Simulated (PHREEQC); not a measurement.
Solution (25 °C): 1 mol/kgw NaCl, 0.45 mol/kgw H3BO3 and 0.24 mol/kgw KBr. Closed to the air; pH follows from the charge balance.

All values are PHREEQC results (Pitzer model, pitzer.dat), not measurements.

Each row changes one thing in this solution. No solid was allowed to form.

```csv
case,pH,B3O3(OH)4- (mol/kgw),B(OH)4- (mol/kgw),"SI of Boric_acid,s (B(OH)3)"
as made,3.94,9.90e-5,5.89e-6,-0.35
diluted 100-fold with water,5.79,1.90e-9,1.80e-6,-2.32
KBr left out,3.93,0.000109,6.01e-6,-0.32
NaCl left out,4.18,7.26e-5,5.68e-6,-0.35
0.055 mol/kgw NaHCO3 added,6.30,0.0155,0.00119,-0.41
```

In brines, pH and single-ion activities rest on the MacInnes convention.
